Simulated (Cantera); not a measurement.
Standard-state values (1 bar) from the NASA 1993 polynomials, evaluated with Cantera. Values are per mole of reaction as written; species without (g) are pure solids or liquids, kept so even where they would boil at 1 bar.

2 N2(g) + 6 H(g) + 2 Cr2O3 → 3 H2O2(g) + 4 CrN

| T (K) | ΔH° (kJ) | ΔS° (J/K) | ΔG° (kJ) | log10 K |
|---|---|---|---|---|
| 300 | [?] | [?] | [?] | [?] |
| 1348 | 27.2 | -470.7 | 661.7 | -25.64 |
| 1498 | 23.0 | -473.6 | 732.5 | -25.54 |
| 1648 | [?] | [?] | [?] | [?] |
| 1798 | 16.7 | -477.5 | 875.2 | -25.43 |

Problem. Complete the blanks.

Solution. 
- 300, ΔH° (kJ): 83.9
- 300, ΔS° (J/K): -379.3
- 300, ΔG° (kJ): 197.7
- 300, log10 K: -34.42
- 1648, ΔH° (kJ): 19.5
- 1648, ΔS° (J/K): -475.9
- 1648, ΔG° (kJ): 803.7
- 1648, log10 K: -25.47
